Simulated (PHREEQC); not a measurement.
PHREEQC input (ion-association model, phreeqc.dat):

```
SOLUTION 1
  temp 25
  units mmol/kgw
  pH 7 charge
  C(4) 23.1
  Na 44
END
```

Output (species under 1e-10 mol/kgw left out):

```
Initial solution 1.

-----------------------------Solution composition------------------------------

	Elements           Molality       Moles

	C(4)              2.310e-02   2.310e-02
	Na                4.400e-02   4.400e-02

----------------------------Description of solution----------------------------

                                       pH  =  10.789      Charge balance
                                       pe  =   4.000
    Specific Conductance (µS/cm,  25°C)  = 3648
                        Density (g/cm³)  =   0.99950
                               Volume (L)  =   1.00292
                        Activity of water  =   0.999
                 Ionic strength (mol/kgw)  =   5.396e-02
                       Mass of water (kg)  =   1.000e+00
                 Total alkalinity (eq/kg)  =   4.400e-02
                       Total CO2 (mol/kg)  =   2.310e-02
                       Temperature (°C)  =  25.00
                  Electrical balance (eq)  =  -8.243e-15
 Percent error, 100*(Cat-|An|)/(Cat+|An|)  =  -0.00
                               Iterations  =   8
                                  Total H  = 1.110162e+02
                                  Total O  = 5.557629e+01

----------------------------Distribution of species----------------------------

                                               Log       Log       Log    mole V
   Species          Molality    Activity  Molality  Activity     Gamma  cm³/mol

   OH-             7.708e-04   6.215e-04    -3.113    -3.207    -0.094     -3.86
   H2O             5.551e+01   9.989e-01     1.744    -0.000     0.000     18.07
C(4)          2.310e-02
   CO3-2           1.507e-02   6.957e-03    -1.822    -2.158    -0.336     -4.49
   NaCO3-          5.062e-03   4.134e-03    -2.296    -2.384    -0.088     -0.59
   HCO3-           2.928e-03   2.413e-03    -2.533    -2.617    -0.084     24.99
   NaHCO3          4.278e-05   4.331e-05    -4.369    -4.363     0.005      1.80
   CO2             8.728e-08   8.837e-08    -7.059    -7.054     0.005     34.43
Na            4.400e-02
   Na+             3.890e-02   3.191e-02    -1.410    -1.496    -0.086     -1.20
   NaCO3-          5.062e-03   4.134e-03    -2.296    -2.384    -0.088     -0.59
   NaHCO3          4.278e-05   4.331e-05    -4.369    -4.363     0.005      1.80

------------------------------Saturation indices-------------------------------

  Phase               SI** log IAP   log K(298 K,   1 atm)

  CO2(g)           -5.59     -7.05   -1.47  CO2
  H2(g)           -29.63    -32.73   -3.10  H2
  H2O(g)           -1.50     -0.00    1.50  H2O
  O2(g)           -24.03    -26.93   -2.89  O2

**For a gas, SI = log10(fugacity). Fugacity = pressure * phi / 1 atm.
  For ideal gases, phi = 1.
```

Precipitation was switched off in this run. Rows of some solids may be left out of the saturation table. The pe isn't typed and stays at its default of 4, so the indices of metals, sulfur and redox gases mean little.
